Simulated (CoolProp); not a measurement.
The fluid at 327.96 K and 2.11 MPa is throttled through a valve to 1.06 MPa with no heat exchange. The same conditions are run with several fluids, on thermodynamics alone (safety and materials aside).

Model: reference Helmholtz-energy equation of state of each fluid (R125: Lemmon 2005; nitrous oxide: Lemmon 2006; ethane: Bücker 2006; oxygen: Schmidt 1985; CHF3 (R23): Penoncello 2003), in CoolProp.

```
fluid          temperature change (K)  final density (kg/m³)
-------------  ----------------------  ---------------------
R125                            -14.9                   57.6
nitrous oxide                    -9.6                      ?
ethane                              ?                      ?
oxygen                           -2.3                      ?
CHF3 (R23)                          ?                      ?
```

Question: Some entries are withheld; supply them.

Answer: 
- nitrous oxide, final density (kg/m³): 18.5
- ethane, temperature change (K): -10.0
- ethane, final density (kg/m³): 12.9
- oxygen, final density (kg/m³): 12.6
- CHF3 (R23), temperature change (K): -10.8
- CHF3 (R23), final density (kg/m³): 30.2

Above 300 K oxygen's equation is extrapolated.
